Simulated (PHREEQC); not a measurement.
PHREEQC input (Pitzer model, pitzer.dat):

```
SOLUTION 1
  temp 20
  units mol/kgw
  pH 7 charge
  Br 0.76
  Na 0.76
  Cl 0.37
  Li 0.37
END
```

Output:

```
Initial solution 1.

-----------------------------Solution composition------------------------------

	Elements           Molality       Moles

	Br                7.600e-01   7.600e-01
	Cl                3.700e-01   3.700e-01
	Li                3.700e-01   3.700e-01
	Na                7.600e-01   7.600e-01

----------------------------Description of solution----------------------------

                                       pH  =   6.899      Charge balance
                                       pe  =   4.000
    Specific Conductance (µS/cm,  20°C)  = 75683
                        Density (g/cm³)  =   1.06472
                               Volume (L)  =   1.02739
                        Activity of water  =   0.961
                 Ionic strength (mol/kgw)  =   1.130e+00
                       Mass of water (kg)  =   1.000e+00
                 Total alkalinity (eq/kg)  =   9.813e-17
                       Temperature (°C)  =  20.00
                  Electrical balance (eq)  =  -9.115e-15
 Percent error, 100*(Cat-|An|)/(Cat+|An|)  =  -0.00
                               Iterations  =   6
                         Gamma iterations  =   4
                      Osmotic coefficient  =   0.98633
                         Density of water  =   0.99820
                                  Total H  = 1.110124e+02
                                  Total O  = 5.550622e+01

----------------------------Distribution of species----------------------------

                                                    MacInnes  MacInnes
                                MacInnes       Log       Log       Log    mole V
   Species          Molality    Activity  Molality  Activity     Gamma  cm³/mol

   OH-             1.148e-07   5.211e-08    -6.940    -7.283    -0.343     -2.17
   H+              1.148e-07   1.262e-07    -6.940    -6.899     0.041      0.00
   H2O             5.551e+01   9.606e-01     1.744    -0.017     0.000     18.05
Br            7.600e-01
   Br-             7.600e-01   4.721e-01    -0.119    -0.326    -0.207     25.18
Cl            3.700e-01
   Cl-             3.700e-01   2.203e-01    -0.432    -0.657    -0.225     18.81
Li            3.700e-01
   Li+             3.700e-01   3.526e-01    -0.432    -0.453    -0.021     -0.42
Na            7.600e-01
   Na+             7.600e-01   6.022e-01    -0.119    -0.220    -0.101     -0.46

------------------------------Saturation indices-------------------------------

  Phase               SI** log IAP   log K(293 K,   1 atm)

  H2O(g)           -1.65     -0.02    1.63  H2O
  Halite           -2.45     -0.88    1.57  NaCl

**For a gas, SI = log10(fugacity). Fugacity = pressure * phi / 1 atm.
  For ideal gases, phi = 1.
```

No solid was allowed to form. Rows of some solids may be left out of the saturation table. The pe isn't typed and stays at its default of 4, so the indices of metals, sulfur and redox gases mean little.
